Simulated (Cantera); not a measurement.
An adiabatic, constant-volume homogeneous reactor starts with C₂H₄ : O₂ : N₂ = 1 : 4.76 : 29 (molar parts), at 1575 K and 16.0 bar. Integrator tolerance rtol = 1e-08.

Computed with Cantera and GRI-Mech 3.0 (53 species, 325 reactions). GRI-Mech 3.0 was tuned for natural gas; its chemistry of ethylene as a main component is partial and can be far from experiment. The pressure lies above the range GRI-Mech 3.0 was tuned for (to about 10 atm).

### Question
What does this change do: C2H4 1 to 1.3 parts?

### Answer
```
quantity                                                            before                                    after
---------------------------------  ---------------------------------------  ---------------------------------------
time of steepest temperature rise                                  3.97 µs                                  3.59 µs
temperature at 1.00 s                                               2701 K                                   2895 K
equilibrium temperature                                             2701 K                                   2895 K
x(C₂H₄) at 1.00 s                    <1e-12 (gas-phase equilibrium <1e-12)    <1e-12 (gas-phase equilibrium <1e-12)
x(O₂) at 1.00 s                      0.0436 (gas-phase equilibrium 0.0436)    0.0232 (gas-phase equilibrium 0.0232)
x(HO₂) at 1.00 s                   1.20e-5 (gas-phase equilibrium 1.20e-5)  1.26e-5 (gas-phase equilibrium 1.26e-5)
x(C₂H₆) at 1.00 s                    <1e-12 (gas-phase equilibrium <1e-12)    <1e-12 (gas-phase equilibrium <1e-12)
x(N₂O) at 1.00 s                   4.46e-6 (gas-phase equilibrium 4.46e-6)  4.41e-6 (gas-phase equilibrium 4.41e-6)
x(CH₃) at 1.00 s                     <1e-12 (gas-phase equilibrium <1e-12)    <1e-12 (gas-phase equilibrium <1e-12)
```

### Question
What does this change do: 1.1 parts H2O added?

### Answer
```json
[
 {"quantity": "time of steepest temperature rise", "before": "3.97 µs", "after": "3.98 µs"},
 {"quantity": "temperature at 1.00 s", "before": "2701 K", "after": "2658 K"},
 {"quantity": "equilibrium temperature", "before": "2701 K", "after": "2658 K"},
 {"quantity": "x(C₂H₄) at 1.00 s", "before": "<1e-12 (gas-phase equilibrium <1e-12)", "after": "<1e-12 (gas-phase equilibrium <1e-12)"},
 {"quantity": "x(O₂) at 1.00 s", "before": "0.0436 (gas-phase equilibrium 0.0436)", "after": "0.0424 (gas-phase equilibrium 0.0424)"},
 {"quantity": "x(HO₂) at 1.00 s", "before": "1.20e-5 (gas-phase equilibrium 1.20e-5)", "after": "1.31e-5 (gas-phase equilibrium 1.31e-5)"},
 {"quantity": "x(C₂H₆) at 1.00 s", "before": "<1e-12 (gas-phase equilibrium <1e-12)", "after": "<1e-12 (gas-phase equilibrium <1e-12)"},
 {"quantity": "x(N₂O) at 1.00 s", "before": "4.46e-6 (gas-phase equilibrium 4.46e-6)", "after": "3.95e-6 (gas-phase equilibrium 3.95e-6)"},
 {"quantity": "x(CH₃) at 1.00 s", "before": "<1e-12 (gas-phase equilibrium <1e-12)", "after": "<1e-12 (gas-phase equilibrium <1e-12)"}
]
```
